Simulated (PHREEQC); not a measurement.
Part of a PHREEQC output (Pitzer model, pitzer.dat) (species under 1e-09 mol/kgw left out):

```
Initial solution 1.

-----------------------------Solution composition------------------------------

	Elements           Molality       Moles

	B                 4.900e-02   4.900e-02
	C(4)              8.800e-01   8.800e-01
	Cl                2.100e-01   2.100e-01
	Na                1.970e+00   1.970e+00

----------------------------Description of solution----------------------------

                                       pH  =  10.748      Charge balance
                                       pe  =   4.000
    Specific Conductance (µS/cm,  25°C)  = 81778
                        Density (g/cm³)  =   1.09547
                               Volume (L)  =   1.01277
                        Activity of water  =   0.960
                 Ionic strength (mol/kgw)  =   2.801e+00
                       Mass of water (kg)  =   1.000e+00
                 Total alkalinity (eq/kg)  =   1.760e+00
                       Total CO2 (mol/kg)  =   8.800e-01
                       Temperature (°C)  =  25.00
                  Electrical balance (eq)  =  -9.404e-10
 Percent error, 100*(Cat-|An|)/(Cat+|An|)  =  -0.00
                               Iterations  =  20
                         Gamma iterations  =   5
                      Osmotic coefficient  =   0.71995
                         Density of water  =   0.99704
                                  Total H  = 1.112575e+02
                                  Total O  = 5.834227e+01

----------------------------Distribution of species----------------------------

                                                    MacInnes  MacInnes
                                MacInnes       Log       Log       Log    mole V
   Species          Molality    Activity  Molality  Activity     Gamma  cm³/mol

   OH-             7.992e-04   5.442e-04    -3.097    -3.264    -0.167      0.49
   H2O             5.551e+01   9.605e-01     1.744    -0.018     0.000     18.07
B             4.900e-02
   B(OH)4-         4.826e-02   1.593e-02    -1.316    -1.798    -0.481     (0)
   B(OH)3          7.245e-04   5.136e-04    -3.140    -3.289    -0.149     39.23
   B4O5(OH)4-2     1.600e-06   1.808e-08    -5.796    -7.743    -1.947     (0)
   B3O3(OH)4-      1.389e-06   2.438e-07    -5.857    -6.613    -0.756     (0)
C(4)          8.800e-01
   CO3-2           8.309e-01   4.776e-02    -0.080    -1.321    -1.241      4.02
   HCO3-           4.907e-02   1.863e-02    -1.309    -1.730    -0.421     30.93
   CO2             5.454e-07   7.607e-07    -6.263    -6.119     0.145     34.43
Cl            2.100e-01
   Cl-             2.100e-01   1.196e-01    -0.678    -0.922    -0.245     19.50
Na            1.970e+00
   Na+             1.970e+00   9.543e-01     0.294    -0.020    -0.315      0.42

------------------------------Saturation indices-------------------------------

  Phase               SI** log IAP   log K(298 K,   1 atm)

  Borax            -4.25      8.21   12.46  Na2(B4O5(OH)4):8H2O
  Boric_acid,s     -3.26     -3.29   -0.03  B(OH)3
  CO2(g)           -4.65     -6.12   -1.47  CO2
  H2O(g)           -1.52     -0.02    1.50  H2O
  Halite           -2.52     -0.94    1.58  NaCl
  NaB5O8:5H2O     -11.58     -5.68    5.89  NaB5O8:5H2O
  NaBO2:4H2O       -2.18      7.39    9.57  NaBO2:4H2O
  Nahcolite        -1.35    -12.09  -10.74  NaHCO3
  Natron           -0.71     -1.54   -0.82  Na2CO3:10H2O
  Trona            -2.10    -13.49  -11.38  Na3H(CO3)2:2H2O

**For a gas, SI = log10(fugacity). Fugacity = pressure * phi / 1 atm.
  For ideal gases, phi = 1.
```

What share of the C does its main species hold, and what mean charge does dissolved C carry?

CO3-2 holds 94 % of the C; over all its species the charge per C is -1.94.

Precipitation was switched off in this run. In brines, pH and single-ion activities rest on the MacInnes convention. Rows of some solids may be left out of the saturation table. The pe isn't typed and stays at its default of 4, so the indices of metals, sulfur and redox gases mean little.
